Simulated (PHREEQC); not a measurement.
Solution (61 °C): 0.3 mol/kgw HF, 6.8e-05 mol/kgw KF and 0.00038 mol/kgw H3PO4. It is in equilibrium with CO2 at log p = 0 (atm). Otherwise closed; pH follows from the charge balance.

Computed with PHREEQC (ion-association model, phreeqc.dat).

```json
[
 {"quantity": "pH", "before": "1.84", "after": "2.64"},
 {"quantity": "HF2- (mol/kgw)", "before": "0.00887", "after": "0.0323"},
 {"quantity": "F- (mol/kgw)", "before": "0.00734", "after": "0.0374"},
 {"quantity": "H3PO4 (mol/kgw)", "before": "0.000278", "after": "0.000107"}
]
```

Q: Name the change that produced these shifts.
A. 0.068 mol/kgw NaHCO3 added
B. 0.045 mol/kgw Na2CO3 added
C. H3PO4 from 0.00038 to 0.00076 mol/kgw
D. temperature from 61 to 65 °C
E. temperature from 61 to 75 °C

A: A, 0.068 mol/kgw NaHCO3 added

No solid was allowed to form. At this temperature some constants are extrapolated from 25 °C, and those without enthalpy data are left unchanged.
